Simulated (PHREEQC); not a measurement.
PHREEQC input (Pitzer model, pitzer.dat):

```
SOLUTION 1
  temp 25
  units mol/kgw
  pH 7 charge
  Cl 3.92
  Ca 1.7
  Ba 0.26
  Br 0.86
  K 0.86
END
```

Output (species under 1e-10 mol/kgw left out):

```
Initial solution 1.

-----------------------------Solution composition------------------------------

	Elements           Molality       Moles

	Ba                2.600e-01   2.600e-01
	Br                8.600e-01   8.600e-01
	Ca                1.700e+00   1.700e+00
	Cl                3.920e+00   3.920e+00
	K                 8.600e-01   8.600e-01

----------------------------Description of solution----------------------------

                                       pH  =   6.056      Charge balance
                                       pe  =   4.000
    Specific Conductance (µS/cm,  25°C)  = 151510
                        Density (g/cm³)  =   1.23387
                               Volume (L)  =   1.09020
                        Activity of water  =   0.836
                 Ionic strength (mol/kgw)  =   6.740e+00
                       Mass of water (kg)  =   1.000e+00
                 Total alkalinity (eq/kg)  =  -1.061e-17
                       Temperature (°C)  =  25.00
                  Electrical balance (eq)  =   3.855e-13
 Percent error, 100*(Cat-|An|)/(Cat+|An|)  =   0.00
                               Iterations  =   9
                         Gamma iterations  =   5
                      Osmotic coefficient  =   1.30561
                         Density of water  =   0.99704
                                  Total H  = 1.110124e+02
                                  Total O  = 5.550622e+01

----------------------------Distribution of species----------------------------

                                                    MacInnes  MacInnes
                                MacInnes       Log       Log       Log    mole V
   Species          Molality    Activity  Molality  Activity     Gamma  cm³/mol

   H+              2.231e-07   8.799e-07    -6.651    -6.056     0.596      0.00
   OH-             2.231e-07   9.620e-09    -6.651    -8.017    -1.365      5.66
   H2O             5.551e+01   8.363e-01     1.744    -0.078     0.000     18.07
Ba            2.600e-01
   Ba+2            2.600e-01   1.533e-01    -0.585    -0.814    -0.229     -5.45
Br            8.600e-01
   Br-             8.600e-01   7.292e-01    -0.066    -0.137    -0.072     26.21
Ca            1.700e+00
   Ca+2            1.700e+00   2.257e+00     0.230     0.353     0.123    -13.99
Cl            3.920e+00
   Cl-             3.920e+00   2.468e+00     0.593     0.392    -0.201     20.20
K             8.600e-01
   K+              8.600e-01   5.959e-01    -0.066    -0.225    -0.159     12.45

------------------------------Saturation indices-------------------------------

  Phase               SI** log IAP   log K(298 K,   1 atm)

  H2O(g)           -1.58     -0.08    1.50  H2O
  Portlandite     -10.49    -15.68   -5.19  Ca(OH)2
  Sylvite          -0.73      0.17    0.90  KCl

**For a gas, SI = log10(fugacity). Fugacity = pressure * phi / 1 atm.
  For ideal gases, phi = 1.
```

No solid was allowed to form. Species that the database lacks are ignored. Rows of some solids may be left out of the saturation table. The pe isn't typed and stays at its default of 4, so the indices of metals, sulfur and redox gases mean little.
